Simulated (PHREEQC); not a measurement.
Dissolve 0.0096 mol/kgw Cs2CO3, 0.25 mol/kgw (NH4)2HPO4 and 0.18 mol/kgw HCl at 45 °C. Closed to the air; pH follows from the charge balance.

Equilibrium calculation in PHREEQC: ion-association model, wateq4f.dat.

Task: The ionic strength comes out as 0.599 mol/kgw. What activity coefficients do HPO4-2, Cs+, Cl-, H2PO4-, CO3-2 get?

Result: HPO4-2 0.19, Cs+ 0.73, Cl- 0.62, H2PO4- 0.67, CO3-2 0.21.

No solid was allowed to form. Complexes and solids missing from the database can't appear. H3PO4, which wateq4f.dat lacks, is added to it with the constant of phreeqc.dat. At this temperature some constants are extrapolated from 25 °C, and those without enthalpy data are left unchanged.
